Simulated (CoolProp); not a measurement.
Vapour-liquid equilibrium of R125 (1) + CF3OCH3 (HFE-143m) (2) at -1.75 °C; x and y are mole fractions of (1).

Values from CoolProp's multi-fluid Helmholtz-energy mixture model, Lemmon 2005 and Akasaka 2012; pair parameters Bell 2016.

```csv
x,bubble pressure (MPa),y at the bubble point,dew pressure at overall composition x (MPa),liquid density (mol/L)
0.05,0.2578,0.106,0.2487,11.72
0.15,0.2928,0.287,0.2655,11.67
0.25,0.3295,0.435,0.2849,11.62
0.35,0.3675,0.556,0.3074,11.56
0.45,0.4065,0.657,0.3338,11.50
0.55,0.4465,0.741,0.3654,11.43
0.65,0.4871,0.813,0.4037,11.36
0.75,0.5283,0.875,0.4511,11.28
0.85,0.5701,0.929,0.5109,11.20
0.95,0.6126,0.978,0.5877,11.11
```

No azeotrope shows between x = 0.05 and 0.95.

Pair parameters are fitted to limited data, so mixtures are less certain than the pure fluids.
